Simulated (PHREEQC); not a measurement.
Make-up at 25 °C: 0.00068 mol NH4HF2, 2e-06 mol (NH4)2SiF6, 6.4e-06 mol H3AsO4 and 6.5e-07 mol HCl per kg of water. It is in equilibrium with CO2 at log p = -3.4 (atm). Otherwise closed; pH follows from the charge balance.

The numbers come from PHREEQC with the ion-association model, wateq4f.dat.

This is a speciation only: nothing precipitates in the calculation.

### Question
Order these F species by the share of F that they hold, largest first: HF2-, HF, F-.

### Answer
F- (71 %), HF (29 %), HF2- (0.22 %)

The pH is 3.55 and the ionic strength 0.000978 mol/kgw. SiF6-2 is the database's only silicon fluoride.
